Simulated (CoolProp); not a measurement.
A single-stage vapour-compression cycle with the fluid: evaporating at 297.15 K (dew point), condensing at 353.15 K (bubble point), superheat 0 K, subcooling 2 K, compressor efficiency 0.7, no pressure losses. The same conditions are run with several fluids, on thermodynamics alone (safety and materials aside).

The numbers come from the reference Helmholtz-energy equation of state of each fluid (R236EA: Rui 2013; isobutene: Lemmon 2005; fluoroethane (R161): Wu 2012; CF3OCH3 (HFE-143m): Akasaka 2012; isohexane: Lemmon 2006) in CoolProp.

Rank R236EA, isobutene, fluoroethane (R161), CF3OCH3 (HFE-143m), isohexane by cooling COP, highest first.

isohexane (2.84), isobutene (2.71), R236EA (2.52), fluoroethane (R161) (2.50), CF3OCH3 (HFE-143m) (2.31)

| fluid | pressure ratio | discharge temperature (K) | refrigerating effect (kJ/kg) | volumetric capacity (kJ/m³) |
|---|---|---|---|---|
| R236EA | 5.04 | 353.1 | 85.1 | 1120 |
| isobutene | 4.14 | 359.6 | 222 | 1640 |
| fluoroethane (R161) | 3.65 | 381.4 | 205 | 4270 |
| CF3OCH3 (HFE-143m) | 3.98 | 362.3 | 91.6 | 2440 |
| isohexane | 6.75 | 353.2 | 220 | 212 |

The compression ends wet for: R236EA; isohexane.
